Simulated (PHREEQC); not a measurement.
PHREEQC input (ion-association model, phreeqc.dat):

```
SOLUTION 1
  temp 35
  units mmol/kgw
  pH 7 charge
  S(6) 9.124
  Zn 0.066
  Mg 0.058
END
```

Output (species under 1e-08 mol/kgw left out):

```
Initial solution 1.

-----------------------------Solution composition------------------------------

	Elements           Molality       Moles

	Mg                5.800e-05   5.800e-05
	S(6)              9.124e-03   9.124e-03
	Zn                6.600e-05   6.600e-05

----------------------------Description of solution----------------------------

                                       pH  =   1.920      Charge balance
                                       pe  =   4.000
    Specific Conductance (µS/cm,  35°C)  = 6332
                        Density (g/cm³)  =   0.99467
                               Volume (L)  =   1.00626
                        Activity of water  =   1.000
                 Ionic strength (mol/kgw)  =   1.832e-02
                       Mass of water (kg)  =   1.000e+00
                 Total alkalinity (eq/kg)  =  -1.800e-02
                       Temperature (°C)  =  35.00
                  Electrical balance (eq)  =  -2.062e-11
 Percent error, 100*(Cat-|An|)/(Cat+|An|)  =  -0.00
                               Iterations  =   9
                                  Total H  = 1.110304e+02
                                  Total O  = 5.554271e+01

----------------------------Distribution of species----------------------------

                                               Log       Log       Log    mole V
   Species          Molality    Activity  Molality  Activity     Gamma  cm³/mol

   H+              1.349e-02   1.202e-02    -1.870    -1.920    -0.050      0.00
   H2O             5.551e+01   9.996e-01     1.744    -0.000     0.000     18.12
Mg            5.800e-05
   Mg+2            3.911e-05   2.346e-05    -4.408    -4.630    -0.222    -21.86
   MgSO4           1.889e-05   1.897e-05    -4.724    -4.722     0.002      6.17
S(6)          9.124e-03
   SO4-2           4.571e-03   2.689e-03    -2.340    -2.570    -0.230     15.91
   HSO4-           4.514e-03   3.940e-03    -2.345    -2.404    -0.059     40.92
   MgSO4           1.889e-05   1.897e-05    -4.724    -4.722     0.002      6.17
   ZnSO4           1.862e-05   1.870e-05    -4.730    -4.728     0.002     20.32
   Zn(SO4)2-2      6.533e-07   3.793e-07    -6.185    -6.421    -0.236     -5.26
Zn            6.600e-05
   Zn+2            4.673e-05   2.753e-05    -4.330    -4.560    -0.230    -25.67
   ZnSO4           1.862e-05   1.870e-05    -4.730    -4.728     0.002     20.32
   Zn(SO4)2-2      6.533e-07   3.793e-07    -6.185    -6.421    -0.236     -5.26

------------------------------Saturation indices-------------------------------

  Phase               SI** log IAP   log K(308 K,   1 atm)

  H2(g)           -11.91    -15.03   -3.12  H2
  H2O(g)           -1.26     -0.00    1.26  H2O
  O2(g)           -56.24    -59.19   -2.96  O2
  Zn(OH)2(e)      -12.22     -0.72   11.50  Zn(OH)2

**For a gas, SI = log10(fugacity). Fugacity = pressure * phi / 1 atm.
  For ideal gases, phi = 1.
```

Precipitation was switched off in this run. Rows of some solids may be left out of the saturation table. The pe isn't typed and stays at its default of 4, so the indices of metals, sulfur and redox gases mean little. Solids whose constants lack an enthalpy keep their 25 °C log K in the table.
